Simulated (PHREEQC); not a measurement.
PHREEQC input (ion-association model, wateq4f.dat):

```
SOLUTION 1
  temp 25
  units mol/kgw
  pH 7 charge
  Cl 0.099
  N(-3) 0.077
  F 0.00014
  Na 0.02214
END
```

Output:

```
Initial solution 1.

-----------------------------Solution composition------------------------------

	Elements           Molality       Moles

	Cl                9.900e-02   9.900e-02
	F                 1.400e-04   1.400e-04
	N(-3)             7.700e-02   7.700e-02
	Na                2.214e-02   2.214e-02

----------------------------Description of solution----------------------------

                                       pH  =   5.300      Charge balance
                                       pe  =   4.000
                        Activity of water  =   0.997
                 Ionic strength (mol/kgw)  =   9.914e-02
                       Mass of water (kg)  =   1.000e+00
                 Total alkalinity (eq/kg)  =   1.372e-18
                       Temperature (°C)  =  25.00
                  Electrical balance (eq)  =   3.464e-17
 Percent error, 100*(Cat-|An|)/(Cat+|An|)  =   0.00
                               Iterations  =   7
                                  Total H  = 1.113204e+02
                                  Total O  = 5.550622e+01

----------------------------Distribution of species----------------------------

                                               Log       Log       Log    mole V
   Species          Molality    Activity  Molality  Activity     Gamma  cm³/mol

   H+              6.071e-06   5.013e-06    -5.217    -5.300    -0.083      0.00
   OH-             2.611e-09   1.990e-09    -8.583    -8.701    -0.118     (0)
   H2O             5.551e+01   9.966e-01     1.744    -0.001     0.000     18.07
Cl            9.900e-02
   Cl-             9.900e-02   7.572e-02    -1.004    -1.121    -0.116     (0)
F             1.400e-04
   F-              1.382e-04   1.053e-04    -3.859    -3.977    -0.118     (0)
   NaF             1.027e-06   1.051e-06    -5.988    -5.978     0.010     (0)
   HF              7.740e-07   7.919e-07    -6.111    -6.101     0.010     (0)
   HF2-            4.199e-10   3.201e-10    -9.377    -9.495    -0.118     (0)
   H2F2            1.597e-12   1.634e-12   -11.797   -11.787     0.010     (0)
H(0)          3.477e-22
   H2              1.739e-22   1.779e-22   -21.760   -21.750     0.010     (0)
N(-3)         7.700e-02
   NH4+            7.699e-02   6.019e-02    -1.114    -1.221    -0.107     (0)
   NH3             6.842e-06   6.842e-06    -5.165    -5.165     0.000     (0)
Na            2.214e-02
   Na+             2.214e-02   1.734e-02    -1.655    -1.761    -0.106     (0)
   NaF             1.027e-06   1.051e-06    -5.988    -5.978     0.010     (0)
O(0)          0.000e+00
   O2              0.000e+00   0.000e+00   -48.893   -48.883     0.010     (0)

------------------------------Saturation indices-------------------------------

  Phase               SI** log IAP   log K(298 K,   1 atm)

  H2(g)           -18.60    -21.75   -3.15  H2
  H2O(g)           -1.51     -0.00    1.51  H2O
  Halite           -4.46     -2.88    1.58  NaCl
  NH3(g)           -6.93     -5.16    1.77  NH3
  O2(g)           -45.99    -48.88   -2.89  O2

**For a gas, SI = log10(fugacity). Fugacity = pressure * phi / 1 atm.
  For ideal gases, phi = 1.
```

Precipitation was switched off in this run. Rows of some solids may be left out of the saturation table. The pe isn't typed and stays at its default of 4, so the indices of metals, sulfur and redox gases mean little.
